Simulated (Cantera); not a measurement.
Input: 1 mol SiC, a varied amount of N2O, 5.3 mol N2, 0.0032 mol O2, equilibrated at 1350 Torr.

These are equilibrium values from Cantera (NASA tables, ideal gas, pure condensed phases), not measurements of a reactor. Candidate condensed phases: C, Si, SiC, SiO2, Si2N2O, Si3N4; 34 gas species. Mutual solubility and eutectic melting of coexisting phases are not modelled. Kinetics and transport are ignored.

Stable condensed phases, one row left out:

```
T in K \ n(N2O) in mol
         0.026 0.041 0.065   0.1  0.16  0.25  0.39
   2198      A     A     A     A     A     A     A
   2098      B     B     B     B     C     C     C
   1998      B     B     D     C     C     C     C
   1798      C     C     E     E     E     E     E
   1698      F     F     F     F     F     F     F
   1598      F     F     F     F     F     F     F
   1498      F     F     F     F     F     F     F
   1398      F     F     F     F     F     F     F
   1298      F     F     F     F     F     F     F
   1198      F     F     F     F     F     F     F
```

A: SiC; B: SiC + Si3N4; C: SiC + Si2N2O; D: SiC + Si2N2O + Si3N4; E: C + SiC + Si2N2O; F: C + Si2N2O + Si3N4.

Task: Give the row for 1898 K.

Result: 0.026: SiC + Si3N4; 0.041: SiC + Si2N2O + Si3N4; 0.065: SiC + Si2N2O; 0.1: SiC + Si2N2O; 0.16: SiC + Si2N2O; 0.25: SiC + Si2N2O; 0.39: SiC + Si2N2O.
